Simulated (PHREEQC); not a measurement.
PHREEQC input (ion-association model, phreeqc.dat):

```
SOLUTION 1
  temp 6.6
  units mmol/kgw
  pH 7 charge
  K 33.2
  S(6) 15
  C(4) 0.0084
END
```

Output:

```
Initial solution 1.

-----------------------------Solution composition------------------------------

	Elements           Molality       Moles

	C(4)              8.400e-06   8.400e-06
	K                 3.320e-02   3.320e-02
	S(6)              1.500e-02   1.500e-02

----------------------------Description of solution----------------------------

                                       pH  =  12.083      Charge balance
                                       pe  =   4.000
    Specific Conductance (µS/cm,   7°C)  = 2699
                        Density (g/cm³)  =   1.00227
                               Volume (L)  =   1.00053
                        Activity of water  =   0.999
                 Ionic strength (mol/kgw)  =   4.609e-02
                       Mass of water (kg)  =   1.000e+00
                 Total alkalinity (eq/kg)  =   3.200e-03
                       Total CO2 (mol/kg)  =   8.400e-06
                       Temperature (°C)  =   6.60
                  Electrical balance (eq)  =  -4.538e-15
 Percent error, 100*(Cat-|An|)/(Cat+|An|)  =  -0.00
                               Iterations  =  10
                                  Total H  = 1.110156e+02
                                  Total O  = 5.556943e+01

----------------------------Distribution of species----------------------------

                                               Log       Log       Log    mole V
   Species          Molality    Activity  Molality  Activity     Gamma  cm³/mol

   OH-             3.183e-03   2.615e-03    -2.497    -2.583    -0.085     -5.15
   H+              9.604e-13   8.263e-13   -12.018   -12.083    -0.065      0.00
   H2O             5.551e+01   9.991e-01     1.744    -0.000     0.000     18.02
C(4)          8.400e-06
   CO3-2           8.264e-06   4.058e-06    -5.083    -5.392    -0.309     -7.53
   HCO3-           1.365e-07   1.142e-07    -6.865    -6.942    -0.077     22.91
   CO2             2.945e-13   2.977e-13   -12.531   -12.526     0.005     33.47
   (CO2)2          8.185e-28   8.272e-28   -27.087   -27.082     0.005     66.93
H(0)          1.163e-35
   H2              5.814e-36   5.876e-36   -35.235   -35.231     0.005     28.63
K             3.320e-02
   K+              3.214e-02   2.644e-02    -1.493    -1.578    -0.085      8.34
   KSO4-           1.059e-03   8.865e-04    -2.975    -3.052    -0.077     33.47
O(0)          1.119e-28
   O2              5.594e-29   5.654e-29   -28.252   -28.248     0.005     28.51
S(6)          1.500e-02
   SO4-2           1.394e-02   6.718e-03    -1.856    -2.173    -0.317     11.37
   KSO4-           1.059e-03   8.865e-04    -2.975    -3.052    -0.077     33.47
   HSO4-           4.495e-13   3.733e-13   -12.347   -12.428    -0.081     38.58

------------------------------Saturation indices-------------------------------

  Phase               SI** log IAP   log K(279 K,   1 atm)

  CO2(g)          -11.31    -12.53   -1.22  CO2
  H2(g)           -32.19    -35.23   -3.04  H2
  H2O(g)           -2.01     -0.00    2.01  H2O
  O2(g)           -25.52    -28.25   -2.73  O2

**For a gas, SI = log10(fugacity). Fugacity = pressure * phi / 1 atm.
  For ideal gases, phi = 1.
```

Precipitation was switched off in this run. Complexes and solids missing from the database can't appear. At this temperature some constants are extrapolated from 25 °C, and those without enthalpy data are left unchanged. Rows of some solids may be left out of the saturation table. The pe isn't typed and stays at its default of 4, so the indices of metals, sulfur and redox gases mean little. Solids whose constants lack an enthalpy keep their 25 °C log K in the table.
